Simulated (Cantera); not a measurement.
**Silicon carbide growth: CH3SiH3 + C2H4 + H2**

Feed: 1 mol CH3SiH3, 0.11 mol C2H4, 600 mol H2.

Cantera equilibrium calculation (NASA polynomials, part measured and part estimated; ideal gas, pure solids and liquids). Candidate condensed phases: C, C6H6, C7H8, C8H18, Si, SiC; 87 gas species. The feed counts by its element totals alone. Rates play no part.

Stable condensed phases:

```
T in °C \ P in Pa
            100    240    560   1300   3200   7500  18000  42000 100000
   1527       A      A      A      A      B      B      B      B      B
   1477       A      A      A      A      A      A      B      B      B
   1427       A      A      A      A      A      A      A      B      B
   1377       A      A      A      A      A      A      A      B      B
   1327       A      A      A      A      A      A      A      B      B
   1277       A      A      A      A      A      A      B      B      B
   1227       A      A      A      A      A      A      B      B      B
   1177       A      A      A      A      A      A      B      B      B
   1127       A      A      A      A      A      A      B      B      B
   1077       A      A      A      A      A      B      B      B      B
   1027       A      A      A      A      A      B      B      B      B
    977       A      A      A      A      A      B      B      B      B
```

A: C + SiC; B: SiC.
